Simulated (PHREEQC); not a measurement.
Part of a PHREEQC output (ion-association model, wateq4f.dat) (species under 1e-09 mol/kgw left out):

```
Initial solution 1.

-----------------------------Solution composition------------------------------

	Elements           Molality       Moles

	As(5)             1.200e-02   1.200e-02
	Cl                1.500e-03   1.500e-03
	F                 5.040e-01   5.040e-01
	N(-3)             1.800e-01   1.800e-01
	Si                2.400e-02   2.400e-02

----------------------------Description of solution----------------------------

                                       pH  =   2.830      Charge balance
                                       pe  =   4.000
                        Activity of water  =   0.992
                 Ionic strength (mol/kgw)  =   2.059e-01
                       Mass of water (kg)  =   1.000e+00
                 Total alkalinity (eq/kg)  =  -3.375e-01
                       Temperature (°C)  =  15.00
                  Electrical balance (eq)  =   4.353e-11
 Percent error, 100*(Cat-|An|)/(Cat+|An|)  =   0.00
                               Iterations  =  10
                                  Total H  = 1.119979e+02
                                  Total O  = 5.555422e+01

----------------------------Distribution of species----------------------------

                                               Log       Log       Log    mole V
   Species          Molality    Activity  Molality  Activity     Gamma  cm³/mol

   H+              1.850e-03   1.478e-03    -2.733    -2.830    -0.097      0.00
   H2O             5.551e+01   9.915e-01     1.744    -0.004     0.000     18.03
As(5)         1.200e-02
   H2AsO4-         1.008e-02   7.546e-03    -1.997    -2.122    -0.126     (0)
   H3AsO4          1.923e-03   2.016e-03    -2.716    -2.695     0.021     (0)
   HAsO4-2         1.073e-06   3.375e-07    -5.969    -6.472    -0.502     (0)
Cl            1.500e-03
   Cl-             1.500e-03   1.070e-03    -2.824    -2.971    -0.147     (0)
F             5.040e-01
   HF              1.095e-01   1.148e-01    -0.961    -0.940     0.021     (0)
   F-              8.719e-02   6.175e-02    -1.060    -1.209    -0.150     (0)
   H2F2            4.658e-02   4.884e-02    -1.332    -1.311     0.021     (0)
   HF2-            3.508e-02   2.485e-02    -1.455    -1.605    -0.150     (0)
   SiF6-2          2.400e-02   7.201e-03    -1.620    -2.143    -0.523     (0)
N(-3)         1.800e-01
   NH4+            1.800e-01   1.348e-01    -0.745    -0.870    -0.126     (0)
   NH3             2.499e-08   2.499e-08    -7.602    -7.602     0.000     (0)
Si            2.400e-02
   SiF6-2          2.400e-02   7.201e-03    -1.620    -2.143    -0.523     (0)

------------------------------Saturation indices-------------------------------

  Phase               SI** log IAP   log K(288 K,   1 atm)

  As2O5(cr)       -13.80     -5.38    8.42  As2O5
  Chalcedony      -10.49    -14.17   -3.67  SiO2
  Cristobalite    -10.44    -14.17   -3.73  SiO2
  H2(g)           -13.66    -16.77   -3.11  H2
  H2O(g)           -1.78     -0.00    1.78  H2O
  NH3(g)           -9.58     -7.60    1.98  NH3
  O2(g)           -59.38    -62.20   -2.81  O2
  Quartz          -10.03    -14.17   -4.13  SiO2
  Silicagel       -11.04    -14.17   -3.13  SiO2
  SiO2(a)         -11.37    -14.17   -2.80  SiO2

**For a gas, SI = log10(fugacity). Fugacity = pressure * phi / 1 atm.
  For ideal gases, phi = 1.
```

Question: What share of the F does its main species hold, and what mean charge does dissolved F carry?

Answer: SiF6-2 holds 29 % of the F; over all its species the charge per F is -0.34.

No solid was allowed to form. wateq4f.dat counts part of the HF as a dimer, H2F2, which phreeqc.dat doesn't know; its constant is uncertain. SiF6-2 is the database's only silicon fluoride. Rows of some solids may be left out of the saturation table. The pe isn't typed and stays at its default of 4, so the indices of metals, sulfur and redox gases mean little. Solids whose constants lack an enthalpy keep their 25 °C log K in the table.
